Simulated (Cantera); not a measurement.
An adiabatic, constant-pressure homogeneous reactor starts with C3H8 : O2 : N2 = 1 : 15.6 : 147 (molar parts), at 1750 K and 7.80 atm. Integrator tolerance rtol = 1e-08.

Model: GRI-Mech 3.0 (53 species, 325 reactions), integrated in Cantera. GRI-Mech 3.0 was tuned for natural gas; its chemistry of propane as a main component is partial and can be far from experiment.

What does this change do: constant volume in place of constant pressure?


| quantity | before | after |
|---|---|---|
| time of steepest temperature rise | 4.56 µs | 4.46 µs |
| temperature at 3.00 s | 2074 K | 2163 K |
| equilibrium temperature | 2074 K | 2163 K |
| x(C3H8) at 3.00 s | <1e-12 (gas-phase equilibrium <1e-12) | <1e-12 (gas-phase equilibrium <1e-12) |
| x(O2) at 3.00 s | 0.0615 (gas-phase equilibrium 0.0615) | 0.0608 (gas-phase equilibrium 0.0608) |
| x(CO2) at 3.00 s | 0.0182 (gas-phase equilibrium 0.0182) | 0.0181 (gas-phase equilibrium 0.0181) |
| x(HCO) at 3.00 s | <1e-12 (gas-phase equilibrium <1e-12) | 2.11e-12 (gas-phase equilibrium 2.11e-12) |
| x(CH2O) at 3.00 s | <1e-12 (gas-phase equilibrium <1e-12) | <1e-12 (gas-phase equilibrium <1e-12) |
| x(H2O2) at 3.00 s | 3.93e-8 (gas-phase equilibrium 3.93e-8) | 5.65e-8 (gas-phase equilibrium 5.65e-8) |

What does this change do: initial temperature 1750 to 1248 K?


```
quantity                                                            before                                    after
---------------------------------  ---------------------------------------  ---------------------------------------
time of steepest temperature rise                                  4.56 µs                                  1.18 ms
temperature at 3.00 s                                               2074 K                                   1600 K
equilibrium temperature                                             2074 K                                   1597 K
x(C3H8) at 3.00 s                    <1e-12 (gas-phase equilibrium <1e-12)    <1e-12 (gas-phase equilibrium <1e-12)
x(O2) at 3.00 s                      0.0615 (gas-phase equilibrium 0.0615)    0.0644 (gas-phase equilibrium 0.0638)
x(CO2) at 3.00 s                     0.0182 (gas-phase equilibrium 0.0182)    0.0182 (gas-phase equilibrium 0.0182)
x(HCO) at 3.00 s                     <1e-12 (gas-phase equilibrium <1e-12)    <1e-12 (gas-phase equilibrium <1e-12)
x(CH2O) at 3.00 s                    <1e-12 (gas-phase equilibrium <1e-12)    <1e-12 (gas-phase equilibrium <1e-12)
x(H2O2) at 3.00 s                  3.93e-8 (gas-phase equilibrium 3.93e-8)  6.20e-9 (gas-phase equilibrium 6.09e-9)
```
